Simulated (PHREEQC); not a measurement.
Predominance of Zn at 25 °C: total Zn 0.002 mol/kgw, in an inert sodium salt; pH is set by adding NaOH or an inert acid, and the ionic strength runs from 0.020 to 0.34 mol/kgw over the map. No CO2 enters from the air. The second axis is log10 of total P in mol/kgw; Zn is present as Zn, under 0.21 atm of O2. Solids allowed: Zincite(c), Zn3(PO4)2:4w. Others were left out.  Each point names the form that holds most of the Zn.

Computed with PHREEQC (ion-association model, wateq4f.dat).

```
log total P | pH from 1 to 9 in steps of 0.5
  -1.2 | AAAAAAAAACCCCCCCC
  -1.7 | AAAAAAAAACCCCCCCC
  -2.2 | AAAAAAAAACCCCCCCB
  -2.7 | AAAAAAAAAACCCCCCB
  -3.2 | AAAAAAAAAAAAACBBB
  -3.7 | AAAAAAAAAAAAABBBB
  -4.2 | AAAAAAAAAAAAABBBB
  -4.7 | AAAAAAAAAAAAABBBB
  -5.2 | AAAAAAAAAAAAABBBB
  -5.7 | AAAAAAAAAAAAABBBB
  -6.2 | AAAAAAAAAAAAABBBB
  -6.7 | AAAAAAAAAAAAABBBB
  -7.2 | AAAAAAAAAAAAABBBB
```

Key: A = Zn+2, B = Zincite(c) (solid), C = Zn3(PO4)2:4w (solid).

Phases and species missing from the database can't appear, and slow reactions may keep a real system off this map. H3PO4, which wateq4f.dat lacks, is added to it with the constant of phreeqc.dat. The database has no phosphate complexes of Zn.
